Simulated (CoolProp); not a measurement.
The fluid at 447.68 K and 0.303 MPa (gas) is heated at constant pressure to 473.5 K. The same conditions are run with several fluids, on thermodynamics alone (safety and materials aside).

Computed with CoolProp (reference Helmholtz-energy equation of state of each fluid (propyne: Polt 1992; water: Wagner 2002; oxygen: Schmidt 1985; isopentane: Lemmon 2006)). The equations of Platzer and Polt are older, rougher fits.

```json
[
 {"fluid": "propyne", "heat (kJ/kg)": "51.2", "final density (kg/m³)": "?"},
 {"fluid": "water", "heat (kJ/kg)": "?", "final density (kg/m³)": "1.41"},
 {"fluid": "oxygen", "heat (kJ/kg)": "?", "final density (kg/m³)": "?"},
 {"fluid": "isopentane", "heat (kJ/kg)": "62.2", "final density (kg/m³)": "?"}
]
```

**Question.** What belongs in the gaps?

**Answer.** 
- propyne, final density (kg/m³): 3.12
- water, heat (kJ/kg): 53.5
- oxygen, heat (kJ/kg): 24.8
- oxygen, final density (kg/m³): 2.46
- isopentane, final density (kg/m³): 5.72

Above 300 K oxygen's equation is extrapolated.
